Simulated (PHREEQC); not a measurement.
PHREEQC input (ion-association model, phreeqc.dat):

```
SOLUTION 1
  temp 25
  units mol/kgw
  pH 7 charge
  F 0.1882
  N(-3) 0.0631
  Si 0.031
  B 0.00064
  S(6) 0.13
  C(4) 1 CO2(g) 0
END
```

Output:

```
Initial solution 1.

-----------------------------Solution composition------------------------------

	Elements           Molality       Moles

	B                 6.400e-04   6.400e-04
	C(4)              3.186e-02   3.186e-02  Equilibrium with CO2(g)
	F                 1.882e-01   1.882e-01
	N(-3)             6.310e-02   6.310e-02
	S(6)              1.300e-01   1.300e-01
	Si                3.100e-02   3.100e-02

----------------------------Description of solution----------------------------

                                       pH  =   0.914      Charge balance
                                       pe  =   4.000
    Specific Conductance (µS/cm,  25°C)  = 51054
                        Density (g/cm³)  =   1.00842
                               Volume (L)  =   1.01134
                        Activity of water  =   0.993
                 Ionic strength (mol/kgw)  =   2.675e-01
                       Mass of water (kg)  =   1.000e+00
                 Total alkalinity (eq/kg)  =  -3.851e-01
                       Total CO2 (mol/kg)  =   3.186e-02
                       Temperature (°C)  =  25.00
                  Electrical balance (eq)  =   2.001e-14
 Percent error, 100*(Cat-|An|)/(Cat+|An|)  =   0.00
                               Iterations  =  91
                                  Total H  = 1.115362e+02
                                  Total O  = 5.609601e+01

----------------------------Distribution of species----------------------------

                                               Log       Log       Log    mole V
   Species          Molality    Activity  Molality  Activity     Gamma  cm³/mol

   H+              1.550e-01   1.219e-01    -0.810    -0.914    -0.104      0.00
   OH-             1.207e-13   8.244e-14   -12.918   -13.084    -0.165     -3.36
   H2O             5.551e+01   9.929e-01     1.744    -0.003     0.000     18.07
B             6.400e-04
   BF4-            4.701e-04   3.461e-04    -3.328    -3.461    -0.133     (0)
   H3BO3           1.483e-04   1.577e-04    -3.829    -3.802     0.027     39.23
   BF3OH-          1.882e-05   1.386e-05    -4.725    -4.858    -0.133     (0)
   BF2(OH)2-       2.799e-06   2.061e-06    -5.553    -5.686    -0.133     (0)
   BF(OH)3-        4.259e-09   3.136e-09    -8.371    -8.504    -0.133     (0)
   H2BO3-          1.011e-12   7.445e-13   -11.995   -12.128    -0.133     (0)
C(4)          3.186e-02
   CO2             3.182e-02   3.384e-02    -1.497    -1.471     0.027     34.43
   (CO2)2          1.976e-05   2.102e-05    -4.704    -4.677     0.027     68.87
   HCO3-           1.683e-07   1.226e-07    -6.774    -6.912    -0.138     25.76
   CO3-2           1.675e-16   4.716e-17   -15.776   -16.326    -0.550     -3.31
F             1.882e-01
   SiF6-2          2.960e-02   7.957e-03    -1.529    -2.099    -0.571     44.40
   HF              8.586e-03   9.132e-03    -2.066    -2.039     0.027     12.50
   BF4-            4.701e-04   3.461e-04    -3.328    -3.461    -0.133     (0)
   F-              7.311e-05   4.995e-05    -4.136    -4.301    -0.165     -0.86
   BF3OH-          1.882e-05   1.386e-05    -4.725    -4.858    -0.133     (0)
   BF2(OH)2-       2.799e-06   2.061e-06    -5.553    -5.686    -0.133     (0)
   HF2-            2.377e-06   1.750e-06    -5.624    -5.757    -0.133     22.52
   BF(OH)3-        4.259e-09   3.136e-09    -8.371    -8.504    -0.133     (0)
H(0)          1.978e-13
   H2              9.892e-14   1.052e-13   -13.005   -12.978     0.027     28.61
N(-3)         6.310e-02
   NH4+            5.885e-02   3.843e-02    -1.230    -1.415    -0.185     18.29
   NH4SO4-         4.246e-03   3.127e-03    -2.372    -2.505    -0.133     38.71
   NH3             1.689e-10   1.796e-10    -9.772    -9.746     0.027     24.42
O(0)          0.000e+00
   O2              0.000e+00   0.000e+00   -66.457   -66.430     0.027     30.40
S(6)          1.300e-01
   HSO4-           1.017e-01   7.486e-02    -0.993    -1.126    -0.133     40.71
   SO4-2           2.408e-02   6.316e-03    -1.618    -2.200    -0.581     16.34
   NH4SO4-         4.246e-03   3.127e-03    -2.372    -2.505    -0.133     38.71
Si            3.100e-02
   SiF6-2          2.960e-02   7.957e-03    -1.529    -2.099    -0.571     44.40
   H4SiO4          1.401e-03   1.490e-03    -2.854    -2.827     0.027     52.08
   H3SiO4-         2.588e-12   1.802e-12   -11.587   -11.744    -0.157     28.43
   H2SiO4-2        3.571e-24   1.006e-24   -23.447   -23.998    -0.550     (0)

------------------------------Saturation indices-------------------------------

  Phase               SI** log IAP   log K(298 K,   1 atm)

  Chalcedony        0.73     -2.82   -3.55  SiO2
  CO2(g)           -0.00     -1.47   -1.47  CO2	 Pressure   1.0 atm, phi 0.994
  H2(g)            -9.88    -12.98   -3.10  H2
  H2O(g)           -1.51     -0.00    1.50  H2O
  NH3(g)          -11.54     -9.75    1.80  NH3
  O2(g)           -63.54    -66.43   -2.89  O2
  Quartz            1.16     -2.82   -3.98  SiO2
  SiO2(a)          -0.11     -2.82   -2.71  SiO2

**For a gas, SI = log10(fugacity). Fugacity = pressure * phi / 1 atm.
  For ideal gases, phi = 1.
```

This is a speciation only: nothing precipitates in the calculation. The solution is supersaturated, for example in Quartz (slow to form), Chalcedony (slow to form), so a real one may precipitate; this is no full list. Complexes and solids missing from the database can't appear. Carbamate, which ammonia and carbonate form, is missing from the database. SiF6-2 is the database's only silicon fluoride. Real BF4- forms and hydrolyses slowly; the run takes it at equilibrium. Rows of some solids may be left out of the saturation table. The pe isn't typed and stays at its default of 4, so the indices of metals, sulfur and redox gases mean little. The printed conductance leaves out ions that have no diffusion coefficient in the database.
